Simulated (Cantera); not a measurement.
Predominance diagram of Fe at 1575 K against the partial pressures of O₂ and SO₂ (log10, bar). Cantera with NASA thermochemical tables; ideal gases at 1 bar, condensed phases pure. Candidates: Fe(γ), FeO(s), FeS(l), Fe₂O₃(s), Fe₃O₄(s). Only these pure phases compete in this equilibrium. FeO, FeS: taken at fixed stoichiometry.

```
log p(SO₂) \ log p(O₂)
        columns: -25, -23.8, -22.5, -21.2, -20, -18.8, -17.5, -16.2, -15, -13.8, -12.5, -11.2, -10, -8.8, -7.5, -6.2, -5, -3.8, -2.5, -1.2, 0
      0  A A A A A A A A A A A A A A B C C C C D D
   -0.7  A A A A A A A A A A A A A E B C C C C D D
   -1.4  A A A A A A A A A A A A E E B C C C C D D
   -2.1  A A A A A A A A A A A A E B B C C C C D D
   -2.8  A A A A A A A A A A A E E B B C C C C D D
   -3.5  A A A A A A A A A A A E B B B C C C C D D
   -4.2  A A A A A A A A A A E E B B B C C C C D D
   -4.8  A A A A A A A A A A E E B B B C C C C D D
   -5.5  A A A A A A A A A E E B B B B C C C C D D
   -6.2  A A A A A A A A A E E B B B B C C C C D D
   -6.9  A A A A A A A A E E F B B B B C C C C D D
   -7.6  A A A A A A A E E E F B B B B C C C C D D
   -8.3  A A A A A A A E E F F B B B B C C C C D D
     -9  A A A A A A E E E F F B B B B C C C C D D
```

A: out of reach (another gas would pass 10 bar, or a non-metal would condense); B: FeO(s); C: Fe₃O₄(s); D: Fe₂O₃(s); E: FeS(l); F: Fe(γ).
